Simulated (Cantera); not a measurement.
**Ignition delay**

Mixture: 11.2 % C2H4, 18.7 % O2, 70.1 % N2, equivalence ratio 1.8, at 3.70 bar, adiabatic and at constant pressure. Ignition delay is the time to a rise of 400 K.

Computed with Cantera and GRI-Mech 3.0 (53 species, 325 reactions). GRI-Mech 3.0 was tuned for natural gas; its chemistry of ethylene as a main component is partial and can be far from experiment.

```
T0 (K)  delay (ms)
------  ----------
1275         0.128
1375        0.0247
1475        0.0108
1575       0.00642
1675       0.00439
1775       0.00325
```

* **apparent activation energy between 1575 and 1775 K**: 79 kJ/mol
